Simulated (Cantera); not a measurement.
Standard-state values (1 bar) from the NASA 1993 polynomials, evaluated with Cantera. Values are per mole of reaction as written; species without (g) are pure solids or liquids, kept so even where they would boil at 1 bar.

Task: Between 875 and 1675 K, where is each reaction favourable under standard conditions?
- 8 Cr + 6 NO2(g) = 3 N2(g) + 4 Cr2O3
- 8 NO2(g) + 6 CrN = 3 Cr2O3 + 7 N2O(g)

Result: 
- 8 Cr + 6 NO2(g) = 3 N2(g) + 4 Cr2O3: ΔG° is -4138 kJ at 875 K and -3629 kJ at 1675 K; it stays negative (K > 1). ΔH° is -4702 kJ and ΔS° -641 J/K at 1675 K.
- 8 NO2(g) + 6 CrN = 3 Cr2O3 + 7 N2O(g): ΔG° is -2093 kJ at 875 K and -1830 kJ at 1675 K; it stays negative (K > 1). ΔH° is -2370 kJ and ΔS° -322 J/K at 1675 K.
